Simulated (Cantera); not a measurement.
Stirred combustor or abatement burner

A perfectly stirred reactor is fed with C2H6 : O2 : N2 = 1 : 4.55 : 17.1 (molar parts), equivalence ratio 0.77, at 170000 Pa; it is adiabatic with a 400 K inlet, and is followed from long to short residence time, starting on the burning branch (τ in s: 0.1, 0.054, 0.028, 0.015, 0.0076, 0.004, 0.0021, 0.0011, 0.00056, 0.00029, 0.00015, 7.8e-05, 4.1e-05).

Computed with Cantera and GRI-Mech 3.0 (53 species, 325 reactions).

| τ (s) | T (K) | x C2H6 | x O2 | x H2O | x NO2 | x H2O2 | x HCN |
|---|---|---|---|---|---|---|---|
| 0.10 | 2059 | 3.20e-7 | 0.0451 | 0.128 | 4.07e-7 | 9.07e-8 | 4.62e-8 |
| 0.054 | 2055 | 5.56e-7 | 0.0453 | 0.128 | 2.92e-7 | 9.83e-8 | 5.05e-8 |
| 0.028 | 2049 | 9.77e-7 | 0.0455 | 0.127 | 2.11e-7 | 1.12e-7 | 5.50e-8 |
| 0.015 | 2040 | 1.63e-6 | 0.0457 | 0.127 | 1.56e-7 | 1.31e-7 | 5.97e-8 |
| 0.0076 | 2026 | 2.80e-6 | 0.0462 | 0.126 | 1.09e-7 | 1.61e-7 | 6.63e-8 |
| 0.0040 | 2007 | 4.63e-6 | 0.0468 | 0.125 | 7.60e-8 | 1.98e-7 | 7.62e-8 |
| 0.0021 | 1983 | 7.63e-6 | 0.0477 | 0.124 | 5.22e-8 | 2.47e-7 | 9.35e-8 |
| 0.0011 | 1953 | 1.27e-5 | 0.0488 | 0.122 | 3.62e-8 | 3.08e-7 | 1.23e-7 |
| 0.00056 | 1914 | 2.22e-5 | 0.0504 | 0.121 | 2.53e-8 | 3.91e-7 | 1.73e-7 |
| 0.00029 | 1868 | 3.97e-5 | 0.0527 | 0.119 | 1.80e-8 | 4.97e-7 | 2.51e-7 |
| 0.00015 | 1810 | 7.76e-5 | 0.0562 | 0.117 | 1.23e-8 | 6.43e-7 | 3.77e-7 |
| 7.8e-5 | 1724 | 0.000196 | 0.0633 | 0.115 | 7.49e-9 | 8.70e-7 | 6.24e-7 |
| 4.1e-5 | 400 | 0.0442 | 0.201 | <1e-12 | <1e-12 | <1e-12 | <1e-12 |
x: mole fraction; the columns are a selection and need not sum to one.
